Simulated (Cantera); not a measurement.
## Dilute partial oxidation

A perfectly stirred reactor is fed with 1.46 % C₂H₆, 0.419 % O₂, 91.1 % N₂, 7.02 % H₂, equivalence ratio 21, at 3750 Torr; it is held at 1450 K, and followed from long to short residence time.

Cantera simulation using GRI-Mech 3.0 (53 species, 325 reactions); the numbers are that mechanism's predictions, not measurements. GRI-Mech 3.0 stops at C3 and has no aromatics, soot or wall deposition, so with more carbon than oxygen in the feed, carbon stays in small species such as C2H2 where larger ones or solid carbon would form.

```tsv
τ (s)	x C₂H₆	x O₂	x NO	x O	x C₂H	x CO	x CH₃
27	5.79e-6	3.30e-6	3.43e-12	9.79e-12	1.20e-10	0.00374	3.80e-6
6.6	8.24e-6	1.22e-5	1.27e-11	3.94e-11	1.38e-10	0.00322	4.25e-6
1.6	1.60e-5	3.76e-5	4.32e-11	1.59e-10	1.86e-10	0.00313	5.29e-6
0.41	3.51e-5	8.73e-5	1.15e-10	5.85e-10	3.14e-10	0.00324	7.12e-6
0.10	8.01e-5	0.000182	2.63e-10	2.22e-9	5.95e-10	0.00336	1.03e-5
0.025	0.000181	0.000362	5.49e-10	8.20e-9	1.05e-9	0.00335	1.58e-5
0.0062	0.000430	0.000710	1.04e-9	2.95e-8	1.58e-9	0.00313	2.60e-5
0.0015	0.00110	0.00135	1.42e-9	9.84e-8	1.83e-9	0.00252	4.42e-5
0.00038	0.00288	0.00236	9.52e-10	2.41e-7	1.28e-9	0.00143	7.01e-5
```
x: mole fraction; the columns are a selection and need not sum to one.
